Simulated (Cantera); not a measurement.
## Equilibrium for silicon oxide and oxynitride deposition: SiH₄ + H₂O + H₂

Feed: 1 mol SiH₄, a varied amount of H₂O, 57 mol H₂, equilibrated at 1.50 mbar.

Cantera equilibrium calculation (NASA polynomials, part measured and part estimated; ideal gas, pure solids and liquids). Candidate condensed phases: H₂O, Si, SiO₂; 18 gas species. Mutual solubility and eutectic melting of coexisting phases are not modelled. The tables hold silica as quartz up to 1696 K and as liquid above; real silica turns to tridymite and cristobalite and melts near 1996 K. The numbers say what is thermodynamically allowed, not how fast it happens.

Stable condensed phases:

```
T in °C \ n(H₂O) in mol
         0.17 0.22 0.28 0.35 0.44 0.56  0.7 0.89  1.1  1.4
   1102     A    A    A    A    A    A    A    A    B    B
   1052     A    A    A    A    A    C    C    C    C    C
   1002     C    C    C    C    C    C    C    C    C    C
    952     C    C    C    C    C    C    C    C    C    C
    902     C    C    C    C    C    C    C    C    C    C
    852     C    C    C    C    C    C    C    C    C    C
    802     C    C    C    C    C    C    C    C    C    C
    752     C    C    C    C    C    C    C    C    C    C
    702     C    C    C    C    C    C    C    C    C    C
```

A: Si; B: SiO₂; C: Si + SiO₂.
